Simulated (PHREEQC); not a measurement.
PHREEQC input (ion-association model, phreeqc.dat):

```
SOLUTION 1
  temp 14
  units mol/kgw
  pH 7 charge
  F 0.1292
  N(-3) 0.0092
  Si 0.00023
END
```

Output:

```
Initial solution 1.

-----------------------------Solution composition------------------------------

	Elements           Molality       Moles

	F                 1.292e-01   1.292e-01
	N(-3)             9.200e-03   9.200e-03
	Si                2.300e-04   2.300e-04

----------------------------Description of solution----------------------------

                                       pH  =   2.112      Charge balance
                                       pe  =   4.000
    Specific Conductance (µS/cm,  14°C)  = 3065
                        Density (g/cm³)  =   1.00048
                               Volume (L)  =   1.00227
                        Activity of water  =   0.998
                 Ionic strength (mol/kgw)  =   1.807e-02
                       Mass of water (kg)  =   1.000e+00
                 Total alkalinity (eq/kg)  =  -1.200e-01
                       Temperature (°C)  =  14.00
                  Electrical balance (eq)  =  -2.050e-16
 Percent error, 100*(Cat-|An|)/(Cat+|An|)  =  -0.00
                               Iterations  =  22
                                  Total H  = 1.111683e+02
                                  Total O  = 5.550622e+01

----------------------------Distribution of species----------------------------

                                               Log       Log       Log    mole V
   Species          Molality    Activity  Molality  Activity     Gamma  cm³/mol

   H+              8.640e-03   7.731e-03    -2.064    -2.112    -0.048      0.00
   OH-             6.151e-13   5.377e-13   -12.211   -12.269    -0.058     -4.59
   H2O             5.551e+01   9.976e-01     1.744    -0.001     0.000     18.03
F             1.292e-01
   HF              1.058e-01   1.062e-01    -0.976    -0.974     0.002     11.91
   F-              1.271e-02   1.112e-02    -1.896    -1.954    -0.058     -1.45
   HF2-            4.666e-03   4.095e-03    -2.331    -2.388    -0.057     21.50
   SiF6-2          2.300e-04   1.383e-04    -3.638    -3.859    -0.221     42.01
H(0)          9.443e-16
   H2              4.721e-16   4.741e-16   -15.326   -15.324     0.002     28.62
N(-3)         9.200e-03
   NH4+            9.200e-03   8.000e-03    -2.036    -2.097    -0.061     17.60
   NH3             2.618e-10   2.629e-10    -9.582    -9.580     0.002     23.82
O(0)          0.000e+00
   O2              0.000e+00   0.000e+00   -65.422   -65.420     0.002     29.40
Si            2.300e-04
   SiF6-2          2.300e-04   1.383e-04    -3.638    -3.859    -0.221     42.01
   H4SiO4          4.677e-15   4.696e-15   -14.330   -14.328     0.002     53.17
   H3SiO4-         6.771e-23   5.935e-23   -22.169   -22.227    -0.057     27.68
   H2SiO4-2        4.011e-34   2.430e-34   -33.397   -33.614    -0.218     (0)

------------------------------Saturation indices-------------------------------

  Phase               SI** log IAP   log K(287 K,   1 atm)

  Chalcedony      -10.64    -14.33   -3.68  SiO2
  H2(g)           -12.25    -15.32   -3.07  H2
  H2O(g)           -1.80     -0.00    1.80  H2O
  NH3(g)          -11.62     -9.58    2.04  NH3
  O2(g)           -62.62    -65.42   -2.80  O2
  Quartz          -10.18    -14.33   -4.15  SiO2
  SiO2(a)         -11.52    -14.33   -2.81  SiO2

**For a gas, SI = log10(fugacity). Fugacity = pressure * phi / 1 atm.
  For ideal gases, phi = 1.
```

Precipitation was switched off in this run. At this temperature some constants are extrapolated from 25 °C, and those without enthalpy data are left unchanged. SiF6-2 is the database's only silicon fluoride. Rows of some solids may be left out of the saturation table. The pe isn't typed and stays at its default of 4, so the indices of metals, sulfur and redox gases mean little. The printed conductance leaves out ions that have no diffusion coefficient in the database. Solids whose constants lack an enthalpy keep their 25 °C log K in the table.
